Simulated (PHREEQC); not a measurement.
TMAH is added in steps, without added water, to 1 kg of water holding 0.00087 mol H3AsO3 and 0.0025 mol H2SO4, at 20 °C. The system is closed to oxygen. The system is closed to CO2. Solids allowed: Arsenolite. Others were left out.

Base run: PHREEQC, ion-association model, wateq4f.dat. Each further column changes one thing. The table gives HSO4- (mol/kgw).

```tsv
TMAH added (mol)	base	metal-ligand complexes left out	Debye-Hückel limiting law	Davies equation for every ion	all activity coefficients set to 1
0	0.000549	0.000549	0.000529	0.000544	?
0.001109	0.000446	0.000446	0.000428	0.000441	?
0.001997	0.000356	0.000356	0.000342	0.000352	?
0.003106	0.000235	0.000235	0.000224	0.000232	?
0.003994	0.000129	0.000129	0.000123	0.000128	0.000170
0.005103	8.13e-10	8.13e-10	7.90e-10	8.08e-10	?
0.005991	7.07e-12	7.07e-12	6.85e-12	7.02e-12	8.49e-12
0.0071	9.89e-13	9.89e-13	9.54e-13	9.80e-13	1.20e-12
```

Question: Fill in the missing entries.

Answer: 
- 0, all activity coefficients set to 1: 0.000684
- 0.001109, all activity coefficients set to 1: 0.000563
- 0.001997, all activity coefficients set to 1: 0.000455
- 0.003106, all activity coefficients set to 1: 0.000305
- 0.005103, all activity coefficients set to 1: 9.68e-10

(CH3)4N+ isn't in the database: it is added as a free cation with an ion size of 4 Å.
